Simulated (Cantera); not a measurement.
A Cantera script and what it prints.

```python
import numpy as np
import cantera as ct

gas_names = """
    N2 CrO3 O3
""".split()
cond_names = """
    CrN(s)
""".split()


def load(file, names, dense=False):
    # The tables refer to 1 bar. Condensed volumes are neglected.
    table = {s.name: s for s in ct.Species.list_from_file(file)}
    out = []
    for n in names:
        d = dict(table[n].input_data)
        d["thermo"] = dict(d["thermo"], **{"reference-pressure": 1e5})
        if dense:
            d["equation-of-state"] = {"model": "constant-volume", "density": "1e6 g/cm^3"}
        out.append(ct.Species.from_dict(d))
    return out


species = {s.name: s for s in load("nasa_gas.yaml", gas_names) + load("nasa_condensed.yaml", cond_names)}
# Each term lists the table entries of one substance; the one whose range holds T is used.
reactions = {
    'N2(g) + 2 CrO3(g) = 2 O3(g) + 2 CrN':
        [(-1, ['N2']), (-2, ['CrO3']), (2, ['O3']), (2, ['CrN(s)'])],
}


def pick(names, T):
    return next(species[n] for n in names if species[n].thermo.min_temp <= T <= species[n].thermo.max_temp)


results = []
for label, terms in reactions.items():
    print(label)
    print("     T/K   dH/kJ  dS/(J/K)   dG/kJ   log10 K")
    for T in [300, 1175, 1225, 1275, 1325, 1375, 1425, 1475, 1525, 1575]:
        used = [(nu, pick(names, T)) for nu, names in terms]
        dH = sum(nu * s.thermo.h(T) for nu, s in used) / 1e6
        dS = sum(nu * s.thermo.s(T) for nu, s in used) / 1e3
        dG = dH - T * dS / 1e3
        logK = -dG * 1e6 / (ct.gas_constant * T * np.log(10))
        results.append((label, T, dH, dS, dG, logK, [s.name for _, s in used]))
        print(f"{T:8g} {dH:8.1f} {dS:8.1f} {dG:8.1f} {logK:8.2f}")
```

It prints:

```
N2(g) + 2 CrO3(g) = 2 O3(g) + 2 CrN
     T/K   dH/kJ  dS/(J/K)   dG/kJ   log10 K
     300    634.8   -171.3    686.2  -119.48
    1175    658.9   -132.8    815.0   -36.23
    1225    660.2   -131.7    821.6   -35.03
    1275    661.6   -130.6    828.1   -33.93
    1325    663.0   -129.5    834.6   -32.90
    1375    664.4   -128.5    841.1   -31.95
    1425    666.0   -127.4    847.5   -31.06
    1475    667.5   -126.3    853.8   -30.24
    1525    669.2   -125.2    860.1   -29.46
    1575    671.0   -124.1    866.3   -28.73
```

Source: NASA polynomial tables (part measured, part estimated), evaluated in Cantera. Condensed species are held in their standard states even where they would react or evaporate.
